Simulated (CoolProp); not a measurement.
A simple Rankine cycle with acetone: condensing at 315.15 K, boiler at 2.92 MPa, turbine inlet 491.7 K, turbine efficiency 0.85, pump efficiency 0.7, no recuperator. Each further row changes one setting.

Values from CoolProp's reference Helmholtz-energy equation of state, Lemmon 2006. It is a short technical equation, of lower accuracy than the large ones.

```json
[
 {"case": "as stated", "thermal efficiency (%)": "22.0", "net work (kJ/kg)": "155", "heat in (kJ/kg)": "706", "turbine exit temperature (K)": "338.0", "volume ratio over the turbine": "49.1"},
 {"case": "turbine inlet 511.7 K", "thermal efficiency (%)": "22.5", "net work (kJ/kg)": "171", "heat in (kJ/kg)": "761", "turbine exit temperature (K)": "364.0", "volume ratio over the turbine": "46.3"},
 {"case": "condensing temperature 307.15 K", "thermal efficiency (%)": "23.0", "net work (kJ/kg)": "167", "heat in (kJ/kg)": "723", "turbine exit temperature (K)": "329.0", "volume ratio over the turbine": "65.6"},
 {"case": "boiler pressure 2.04 MPa", "thermal efficiency (%)": "21.0", "net work (kJ/kg)": "157", "heat in (kJ/kg)": "745", "turbine exit temperature (K)": "362.9", "volume ratio over the turbine": "31.0"},
 {"case": "turbine efficiency 0.75", "thermal efficiency (%)": "19.3", "net work (kJ/kg)": "136", "heat in (kJ/kg)": "706", "turbine exit temperature (K)": "350.6", "volume ratio over the turbine": "51.2"}
]
```
